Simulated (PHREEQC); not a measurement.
PHREEQC input (ion-association model, phreeqc.dat):

```
SOLUTION 1
  temp 24
  units mmol/kgw
  pH 7 charge
  F 12.15
  K 0.15
  Si 0.61
  P 0.32
END
```

Output:

```
Initial solution 1.

-----------------------------Solution composition------------------------------

	Elements           Molality       Moles

	F                 1.215e-02   1.215e-02
	K                 1.500e-04   1.500e-04
	P                 3.200e-04   3.200e-04
	Si                6.100e-04   6.100e-04

----------------------------Description of solution----------------------------

                                       pH  =   2.543      Charge balance
                                       pe  =   4.000
    Specific Conductance (µS/cm,  24°C)  = 1097
                        Density (g/cm³)  =   0.99747
                               Volume (L)  =   1.00283
                        Activity of water  =   1.000
                 Ionic strength (mol/kgw)  =   3.804e-03
                       Mass of water (kg)  =   1.000e+00
                 Total alkalinity (eq/kg)  =  -1.232e-02
                       Temperature (°C)  =  24.00
                  Electrical balance (eq)  =  -1.107e-13
 Percent error, 100*(Cat-|An|)/(Cat+|An|)  =  -0.00
                               Iterations  =  12
                                  Total H  = 1.110230e+02
                                  Total O  = 5.550750e+01

----------------------------Distribution of species----------------------------

                                               Log       Log       Log    mole V
   Species          Molality    Activity  Molality  Activity     Gamma  cm³/mol

   H+              3.045e-03   2.864e-03    -2.516    -2.543    -0.027      0.00
   OH-             3.501e-12   3.273e-12   -11.456   -11.485    -0.029     -4.12
   H2O             5.551e+01   9.998e-01     1.744    -0.000     0.000     18.06
F             1.215e-02
   HF              6.703e-03   6.709e-03    -2.174    -2.173     0.000     12.45
   F-              1.701e-03   1.590e-03    -2.769    -2.799    -0.029     -1.30
   SiF6-2          6.097e-04   4.689e-04    -3.215    -3.329    -0.114     42.62
   HF2-            4.342e-05   4.062e-05    -4.362    -4.391    -0.029     22.04
H(0)          1.172e-16
   H2              5.860e-17   5.865e-17   -16.232   -16.232     0.000     28.61
K             1.500e-04
   K+              1.500e-04   1.402e-04    -3.824    -3.853    -0.029      9.00
   KHPO4-          1.357e-12   1.271e-12   -11.867   -11.896    -0.028     38.22
O(0)          0.000e+00
   O2              0.000e+00   0.000e+00   -60.241   -60.241     0.000     30.32
P             3.200e-04
   H2PO4-          2.302e-04   2.157e-04    -3.638    -3.666    -0.028     33.26
   H3PO4           8.978e-05   8.986e-05    -4.047    -4.046     0.000     47.35
   HPO4-2          6.046e-09   4.650e-09    -8.219    -8.333    -0.114      6.85
   KHPO4-          1.357e-12   1.271e-12   -11.867   -11.896    -0.028     38.22
   PO4-3           1.310e-18   7.174e-19   -17.883   -18.144    -0.261    -22.90
Si            6.100e-04
   SiF6-2          6.097e-04   4.689e-04    -3.215    -3.329    -0.114     42.62
   H4SiO4          2.591e-07   2.593e-07    -6.587    -6.586     0.000     52.16
   H3SiO4-         1.378e-14   1.289e-14   -13.861   -13.890    -0.029     27.98
   H2SiO4-2        3.722e-25   2.868e-25   -24.429   -24.542    -0.113     (0)

------------------------------Saturation indices-------------------------------

  Phase               SI** log IAP   log K(297 K,   1 atm)

  Chalcedony       -3.02     -6.59   -3.56  SiO2
  H2(g)           -13.13    -16.23   -3.10  H2
  H2O(g)           -1.53     -0.00    1.53  H2O
  O2(g)           -57.36    -60.24   -2.89  O2
  Quartz           -2.59     -6.59   -4.00  SiO2
  SiO2(a)          -3.87     -6.59   -2.72  SiO2

**For a gas, SI = log10(fugacity). Fugacity = pressure * phi / 1 atm.
  For ideal gases, phi = 1.
```

No solid was allowed to form. Species that the database lacks are ignored. SiF6-2 is the database's only silicon fluoride. Rows of some solids may be left out of the saturation table. The pe isn't typed and stays at its default of 4, so the indices of metals, sulfur and redox gases mean little. The printed conductance leaves out ions that have no diffusion coefficient in the database.
